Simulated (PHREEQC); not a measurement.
PHREEQC input (ion-association model, phreeqc.dat):

```
SOLUTION 1
  temp 25
  units mmol/kgw
  pH 7 charge
  Cl 3.41
  K 0.21
  Mg 1.6
END
USE solution 1
INCREMENTAL_REACTIONS true
KINETICS 1
  Pyrite
    -m0 0.035
    -parms 0.7 0.67 0.5 -0.11
  -steps 18750 18750 18750 18750 18750 18750 18700 18800 18800 18700 18700 18800 18800 18700 18700 18800
  -cvode true
EQUILIBRIUM_PHASES 1
  O2(g) -0.68 10
SELECTED_OUTPUT 1
  -reset false
  -pH true
  -pe true
  -ionic_strength true
  -water true
  -kinetic_reactants Pyrite
  -totals Cl Fe K Mg S Fe(2) Fe(3) S(-2) S(6)
  -molalities H+ Mg+2 K+ Fe+2 Cl- SO4-2 OH- O2 HSO4- S-2
    HS- H2S MgOH+ MgSO4 KSO4- FeOH+ Fe(OH)3- FeCl+ FeSO4 FeHSO4+
    Fe(HS)2 Fe(HS)3- Fe+3 FeOH+2 Fe(OH)2+ Fe(OH)3 Fe(OH)4- Fe(OH)2 Fe2(OH)2+4 Fe3(OH)4+5
    FeCl+2 FeCl2+ FeCl3 FeSO4+ FeHSO4+2 Fe(SO4)2-
  -saturation_indices Pyrite Fe(OH)3(a) Sylvite Jarosite-K
PRINT
  -reset false
END
```

Selected output (columns that matter, 16 of 16 rows; time (s) added in front):

```
time (s)	pH	mu	Fe	S	m_H+	m_Mg+2	m_K+	m_SO4-2	si_Pyrite	si_Fe(OH)3(a)	si_Sylvite	si_Jarosite-K	k_Pyrite	dk_Pyrite
18750	5.3801	0.0050169	1.4811e-06	2.9622e-06	4.4645e-06	0.0015995	0.00021	2.4505e-06	-238.44	0.2787	-7.1116	-6.6131	0.034999	-1.4811e-06
37500	5.1114	0.0050229	2.7755e-06	5.5511e-06	8.2889e-06	0.001599	0.00021	4.5917e-06	-236.81	0.2826	-7.1116	-5.2499	0.034997	-1.2945e-06
56250	4.9547	0.0050287	4.0046e-06	8.0092e-06	1.189e-05	0.0015986	0.00020999	6.6242e-06	-235.87	0.2817	-7.1117	-4.4642	0.034996	-1.2291e-06
75000	4.8439	0.0050343	5.1938e-06	1.0388e-05	1.5347e-05	0.0015982	0.00020999	8.5904e-06	-235.2	0.2798	-7.1117	-3.912	0.034995	-1.1893e-06
93750	4.7582	0.0050398	6.3544e-06	1.2709e-05	1.8696e-05	0.0015978	0.00020999	1.0509e-05	-234.69	0.2774	-7.1117	-3.4871	0.034994	-1.1606e-06
112500	4.6883	0.0050452	7.4926e-06	1.4985e-05	2.1958e-05	0.0015974	0.00020999	1.239e-05	-234.27	0.2749	-7.1118	-3.1424	0.034993	-1.1382e-06
131200	4.6296	0.0050505	8.6097e-06	1.7219e-05	2.5138e-05	0.0015971	0.00020998	1.4235e-05	-233.91	0.2722	-7.1118	-2.8536	0.034991	-1.1171e-06
150000	4.5786	0.0050558	9.7174e-06	1.9435e-05	2.8271e-05	0.0015967	0.00020998	1.6065e-05	-233.61	0.2696	-7.1119	-2.6037	0.03499	-1.1077e-06
168800	4.5338	0.0050611	1.0812e-05	2.1624e-05	3.1347e-05	0.0015963	0.00020998	1.7873e-05	-233.34	0.2669	-7.1119	-2.3846	0.034989	-1.0944e-06
187500	4.494	0.0050663	1.1889e-05	2.3778e-05	3.4356e-05	0.0015959	0.00020998	1.9651e-05	-233.1	0.2643	-7.1119	-2.1909	0.034988	-1.077e-06
206200	4.4581	0.0050714	1.2956e-05	2.5911e-05	3.732e-05	0.0015956	0.00020998	2.1412e-05	-232.88	0.2617	-7.112	-2.0165	0.034987	-1.0668e-06
225000	4.4252	0.0050766	1.4019e-05	2.8038e-05	4.0257e-05	0.0015952	0.00020997	2.3167e-05	-232.69	0.2591	-7.112	-1.8573	0.034986	-1.0633e-06
243800	4.395	0.0050817	1.5074e-05	3.0147e-05	4.3156e-05	0.0015949	0.00020997	2.4908e-05	-232.5	0.2566	-7.112	-1.7116	0.034985	-1.0547e-06
262500	4.3673	0.0050868	1.6115e-05	3.223e-05	4.6002e-05	0.0015945	0.00020997	2.6626e-05	-232.34	0.2541	-7.1121	-1.5781	0.034984	-1.0415e-06
281200	4.3415	0.0050919	1.715e-05	3.4299e-05	4.8816e-05	0.0015942	0.00020997	2.8332e-05	-232.18	0.2516	-7.1121	-1.4544	0.034983	-1.0345e-06
300000	4.3173	0.005097	1.8183e-05	3.6366e-05	5.1612e-05	0.0015938	0.00020997	3.0036e-05	-232.04	0.2491	-7.1121	-1.3387	0.034982	-1.0335e-06
```

Along this series the solution becomes supersaturated in solids that the run did not let form, among them Fe(OH)3(a). Species that the database lacks are ignored.
